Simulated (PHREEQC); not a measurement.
Part of a PHREEQC output (ion-association model, phreeqc.dat) (species under 1e-09 mol/kgw left out):

```
Initial solution 1.

-----------------------------Solution composition------------------------------

	Elements           Molality       Moles

	Cl                9.217e-03   9.217e-03
	Fe(3)             2.900e-03   2.900e-03
	Mg                3.200e-05   3.200e-05
	Na                1.240e-02   1.240e-02
	S(6)              6.232e-03   6.232e-03

----------------------------Description of solution----------------------------

                                       pH  =   2.963      Charge balance
                                       pe  =   4.000
    Specific Conductance (µS/cm,  25°C)  = 2107
                        Density (g/cm³)  =   0.99821
                               Volume (L)  =   1.00319
                        Activity of water  =   0.999
                 Ionic strength (mol/kgw)  =   2.294e-02
                       Mass of water (kg)  =   1.000e+00
                 Total alkalinity (eq/kg)  =  -6.317e-03
                       Temperature (°C)  =  25.00
                  Electrical balance (eq)  =   5.221e-11
 Percent error, 100*(Cat-|An|)/(Cat+|An|)  =   0.00
                               Iterations  =   9
                                  Total H  = 1.110149e+02
                                  Total O  = 5.553214e+01

----------------------------Distribution of species----------------------------

                                               Log       Log       Log    mole V
   Species          Molality    Activity  Molality  Activity     Gamma  cm³/mol

   H+              1.233e-03   1.090e-03    -2.909    -2.963    -0.053      0.00
   H2O             5.551e+01   9.995e-01     1.744    -0.000     0.000     18.07
Cl            9.217e-03
   Cl-             9.190e-03   7.911e-03    -2.037    -2.102    -0.065     18.19
   FeCl+2          2.620e-05   1.482e-05    -4.582    -4.829    -0.247     (0)
   FeCl2+          6.038e-07   5.236e-07    -6.219    -6.281    -0.062     (0)
Fe(3)         2.900e-03
   FeSO4+          1.731e-03   1.501e-03    -2.762    -2.824    -0.062     (0)
   FeOH+2          6.491e-04   3.672e-04    -3.188    -3.435    -0.247     (0)
   Fe+3            1.874e-04   6.202e-05    -3.727    -4.207    -0.480     (0)
   Fe(OH)2+        1.283e-04   1.115e-04    -3.892    -3.953    -0.061     (0)
   Fe(SO4)2-       8.396e-05   7.252e-05    -4.076    -4.140    -0.064     (0)
   Fe2(OH)2+4      3.776e-05   3.628e-06    -4.423    -5.440    -1.017     (0)
   FeCl+2          2.620e-05   1.482e-05    -4.582    -4.829    -0.247     (0)
   FeHSO4+2        7.871e-06   4.382e-06    -5.104    -5.358    -0.254     (0)
   Fe3(OH)4+5      3.284e-06   8.451e-08    -5.484    -7.073    -1.590     (0)
   FeCl2+          6.038e-07   5.236e-07    -6.219    -6.281    -0.062     (0)
   Fe(OH)3         1.310e-08   1.317e-08    -7.883    -7.880     0.002     (0)
Mg            3.200e-05
   Mg+2            2.466e-05   1.426e-05    -4.608    -4.846    -0.238    -21.48
   MgSO4           7.339e-06   7.378e-06    -5.134    -5.132     0.002      5.84
Na            1.240e-02
   Na+             1.226e-02   1.062e-02    -1.911    -1.974    -0.062     -1.31
   NaSO4-          1.353e-04   1.176e-04    -3.869    -3.930    -0.061     14.79
S(6)          6.232e-03
   SO4-2           3.911e-03   2.208e-03    -2.408    -2.656    -0.248     14.96
   FeSO4+          1.731e-03   1.501e-03    -2.762    -2.824    -0.062     (0)
   HSO4-           2.709e-04   2.340e-04    -3.567    -3.631    -0.064     40.39
   NaSO4-          1.353e-04   1.176e-04    -3.869    -3.930    -0.061     14.79
   Fe(SO4)2-       8.396e-05   7.252e-05    -4.076    -4.140    -0.064     (0)
   FeHSO4+2        7.871e-06   4.382e-06    -5.104    -5.358    -0.254     (0)
   MgSO4           7.339e-06   7.378e-06    -5.134    -5.132     0.002      5.84

------------------------------Saturation indices-------------------------------

  Phase               SI** log IAP   log K(298 K,   1 atm)

  Fe(OH)3(a)       -0.21      4.68    4.89  Fe(OH)3
  Goethite          5.68      4.68   -1.00  FeOOH
  H2(g)           -13.97    -17.08   -3.10  H2
  H2O(g)           -1.50     -0.00    1.50  H2O
  Halite           -5.65     -4.08    1.57  NaCl
  Hematite         13.37      9.36   -4.01  Fe2O3
  O2(g)           -55.34    -58.23   -2.89  O2

**For a gas, SI = log10(fugacity). Fugacity = pressure * phi / 1 atm.
  For ideal gases, phi = 1.
```

Task: What share of the Na does its main species hold, and what mean charge does dissolved Na carry?

Result: Na+ holds 99 % of the Na; over all its species the charge per Na is 0.98.

No solid was allowed to form. Examples of supersaturated solids here: Hematite (slow to form), Goethite (slow to form). Others may be too. Rows of some solids may be left out of the saturation table. The pe isn't typed and stays at its default of 4, so the indices of metals, sulfur and redox gases mean little. The printed conductance leaves out ions that have no diffusion coefficient in the database.
